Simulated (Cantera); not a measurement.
Cantera with NASA thermochemical tables; ideal gases at 1 bar, condensed phases pure. Values are per mole of reaction as written; species without (g) are pure solids or liquids, kept so even where they would boil at 1 bar.

2 FeCl3 → Cl2(g) + 2 FeCl2

```
T (K)    ΔH° (kJ)   ΔS° (J/K)    ΔG° (kJ)     log10 K    condensed phases
-----  ----------  ----------  ----------  ----------  ------------------
523         110.1       162.7        25.0       -2.49  FeCl3(s), FeCl2(s)
548    (withheld)  (withheld)  (withheld)  (withheld)  FeCl3(s), FeCl2(s)
573         107.9       158.7        16.9       -1.54  FeCl3(s), FeCl2(s)
598    (withheld)  (withheld)  (withheld)  (withheld)  FeCl3(l), FeCl2(s)
623          18.5         4.1        16.0       -1.34  FeCl3(l), FeCl2(s)
648    (withheld)  (withheld)  (withheld)  (withheld)  FeCl3(l), FeCl2(s)
```

### Question
Complete the blanks.

### Answer

- 548, ΔH° (kJ): 109.0
- 548, ΔS° (J/K): 160.7
- 548, ΔG° (kJ): 20.9
- 548, log10 K: -1.99
- 598, ΔH° (kJ): 20.1
- 598, ΔS° (J/K): 6.7
- 598, ΔG° (kJ): 16.1
- 598, log10 K: -1.41
- 648, ΔH° (kJ): 16.9
- 648, ΔS° (J/K): 1.6
- 648, ΔG° (kJ): 15.9
- 648, log10 K: -1.28
